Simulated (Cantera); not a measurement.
**Equilibrium for metals in furnace atmospheres: Cu + O2 + CO**

Feed: 1 mol Cu, 2.7 mol O2, a varied amount of CO, at 1.00 Torr.

Method: chemical equilibrium by Gibbs-energy minimisation in Cantera with the NASA 1993 tables (ideal gas, pure condensed phases). Candidate condensed phases: C, Cu, CuO, Cu2O; 15 gas species. The numbers say what is thermodynamically allowed, not how fast it happens.

Stable condensed phases:

```
T in K \ n(CO) in mol
         1.7 4.6 7.4  10  13  16  19  22  24  27  30  33  36
   1323    A   A   B   B   B   B   B   B   B   B   B   B   B
   1273    A   A   B   B   B   B   B   B   B   B   B   B   B
   1223    A   A   B   B   B   B   B   B   B   B   B   B   B
   1173    A   A   B   B   B   B   B   B   B   B   B   B   B
   1123    A   A   B   B   B   B   B   B   B   B   B   B   B
   1073    A   A   B   B   B   B   B   B   B   B   B   B   B
   1023    C   A   B   B   B   B   B   B   B   B   B   B   B
    973    C   A   B   B   B   B   B   B   B   B   B   B   B
    923    C   D   B   B   B   B   B   B   B   B   B   B   B
    873    C   D   B   B   B   B   B   B   B   B   B   B   B
    823    C   D   B   B   B   B   B   B   B   B   B   B   B
    773    C   D   B   B   B   B   B   B   B   E   E   E   E
```

A: Cu2O; B: Cu; C: CuO; D: CuO + Cu2O; E: C + Cu.
